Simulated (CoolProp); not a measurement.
The fluid at 293.15 K and 0.853 MPa is compressed adiabatically to 3.22 MPa with isentropic efficiency 0.7. The same conditions are run with several fluids, on thermodynamics alone (safety and materials aside).

Values from CoolProp's reference Helmholtz-energy equation of state of each fluid (R143a: Lemmon and Jacobsen 2000; CHF3 (R23): Penoncello 2003; CF4 (R14): Platzer 1990; nitrogen: Span 2000; methane: Setzmann 1991). The equations of Platzer and Polt are older, rougher fits.

Q: Rank R143a, CHF3 (R23), CF4 (R14), nitrogen, methane by work (kJ/kg), highest first.

A: methane (332), nitrogen (202), CHF3 (R23) (67.2), CF4 (R14) (55.3), R143a (44.8)

| fluid | final temperature (K) | final density (kg/m³) |
|---|---|---|
| R143a | 363.9 | 132 |
| CHF3 (R23) | 389.2 | 77.0 |
| CF4 (R14) | 374.0 | 95.0 |
| nitrogen | 485.9 | 22.0 |
| methane | 433.3 | 14.4 |
